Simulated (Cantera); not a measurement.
A Cantera script and what it prints.

```python
import numpy as np
import cantera as ct

gas_names = """
    AL ALH ALO ALOH ALO2 ALO2H AL2 AL2O AL2O2 H HALO HO2 H2 H2O H2O2 Mg MgH MgO MgOH MgO2H2 Mg2 O OH O2
    O3
""".split()
cond_names = """
    AL(cr) AL(L) AL2O3(a) AL2O3(L) H2O(s) H2O(L) Mg(cr) Mg(L) MgAL2O4(s) MgAL2O4(L) MgO(s) MgO(L)
    MgO2H2(s)
""".split()


def load(file, names, dense=False):
    # The tables refer to 1 bar. Condensed volumes are neglected.
    table = {s.name: s for s in ct.Species.list_from_file(file)}
    out = []
    for n in names:
        d = dict(table[n].input_data)
        d["thermo"] = dict(d["thermo"], **{"reference-pressure": 1e5})
        if dense:
            d["equation-of-state"] = {"model": "constant-volume", "density": "1e6 g/cm^3"}
        out.append(ct.Species.from_dict(d))
    return out


gas = ct.Solution(thermo="ideal-gas", species=load("nasa_gas.yaml", gas_names))
cond = {s.name: ct.Solution(thermo="fixed-stoichiometry", species=[s], name=s.name)
        for s in load("nasa_condensed.yaml", cond_names, dense=True)}
atoms = {
    'Al2O3': {'AL': 2, 'O': 3},
    'MgO': {'Mg': 1, 'O': 1},
    'H2': {'H': 2},
}
top_T = {}  # K; cautious upper limits of use, not melting points


def equilibrate(T, P, feed):
    n = {}
    for name, mol in feed.items():
        for a, k in atoms[name].items():
            n[a] = n.get(a, 0.0) + k * mol
    gas.TPX = T, P, n
    mass = sum(n.values()) * gas.mean_molecular_weight
    gas.equilibrate("TP")
    valid = [c for c in cond.values() if c.min_temp <= T <= top_T.get(c.name, c.max_temp)]
    mix = ct.Mixture([(gas, mass / gas.mean_molecular_weight)] + [(c, 0.0) for c in valid])
    mix.T, mix.P = T, P
    mix.equilibrate("TP", solver="vcs", rtol=1e-11, max_steps=5000)
    return mix


results = []
feed = {'Al2O3': 1, 'MgO': 1.9, 'H2': 15}  # mol
T = 1848.15  # K
for P in [10, 36, 130, 460, 1700, 6000, 22000, 77000, 280000, 1000000]:
    mix = equilibrate(T, P, feed)
    results.append((T, P, feed, dict(zip(mix.species_names, mix.species_moles))))
    x = sorted(zip(gas.X, gas.species_names), reverse=True)
    print(f"T = {T:g} K  P = {P:g} Pa  gas = {mix.phase_moles(0):.4g} mol")
    print("   x: " + "  ".join(f"{s} {v:.3e}" for v, s in x if v > 1e-05))
    print("   condensed (mol): " + ("  ".join(f"{mix.phase(i).name} {mix.phase_moles(i):.4g}"
          for i in range(1, mix.n_phases) if mix.phase_moles(i) > 1e-12) or "none"))
```

Output:

```
T = 1848.15 K  P = 10 Pa  gas = 16.3 mol
   x: H2 8.409e-01  Mg 5.518e-02  H2O 5.495e-02  H 4.868e-02  OH 2.340e-04  MgOH 2.863e-05  O 1.033e-05
   condensed (mol): MgAL2O4(s) 1
T = 1848.15 K  P = 36 Pa  gas = 16.11 mol
   x: H2 8.623e-01  Mg 5.580e-02  H2O 5.568e-02  H 2.598e-02  OH 1.234e-04  MgOH 5.497e-05  MgH 1.380e-05
   condensed (mol): MgAL2O4(s) 1
T = 1848.15 K  P = 130 Pa  gas = 15.61 mol
   x: H2 9.218e-01  Mg 3.199e-02  H2O 3.197e-02  H 1.414e-02  OH 3.607e-05  MgOH 3.325e-05  MgH 1.555e-05
   condensed (mol): MgAL2O4(s) 1  MgO(s) 0.3999
T = 1848.15 K  P = 460 Pa  gas = 15.32 mol
   x: H2 9.576e-01  H2O 1.733e-02  Mg 1.732e-02  H 7.659e-03  MgOH 1.802e-05  MgH 1.614e-05  OH 1.020e-05
   condensed (mol): MgAL2O4(s) 1  MgO(s) 0.634
T = 1848.15 K  P = 1700 Pa  gas = 15.17 mol
   x: H2 9.777e-01  H2O 9.114e-03  Mg 9.100e-03  H 4.026e-03  MgH 1.647e-05
   condensed (mol): MgAL2O4(s) 1  MgO(s) 0.7616
T = 1848.15 K  P = 6000 Pa  gas = 15.09 mol
   x: H2 9.881e-01  H2O 4.881e-03  Mg 4.865e-03  H 2.154e-03  MgH 1.663e-05
   condensed (mol): MgAL2O4(s) 1  MgO(s) 0.8263
T = 1848.15 K  P = 22000 Pa  gas = 15.05 mol
   x: H2 9.937e-01  H2O 2.560e-03  Mg 2.544e-03  H 1.128e-03  MgH 1.670e-05
   condensed (mol): MgAL2O4(s) 1  MgO(s) 0.8614
T = 1848.15 K  P = 77000 Pa  gas = 15.03 mol
   x: H2 9.966e-01  H2O 1.375e-03  Mg 1.358e-03  H 6.039e-04  MgH 1.670e-05
   condensed (mol): MgAL2O4(s) 1  MgO(s) 0.8793
T = 1848.15 K  P = 280000 Pa  gas = 15.01 mol
   x: H2 9.982e-01  H2O 7.254e-04  Mg 7.087e-04  H 3.170e-04  MgH 1.664e-05
   condensed (mol): MgAL2O4(s) 1  MgO(s) 0.8891
T = 1848.15 K  P = 1e+06 Pa  gas = 15.01 mol
   x: H2 9.991e-01  H2O 3.879e-04  Mg 3.714e-04  H 1.678e-04  MgH 1.648e-05
   condensed (mol): MgAL2O4(s) 1  MgO(s) 0.8942
```

Equilibrium computed with Cantera from the NASA thermochemical tables; the gas is ideal and each condensed phase is pure. Mutual solubility and eutectic melting of coexisting phases are not modelled. The tables' values for MgH are old estimates; treat these amounts as uncertain. Condensed phases not in the tables: alloys, solid solutions and most ternary compounds.
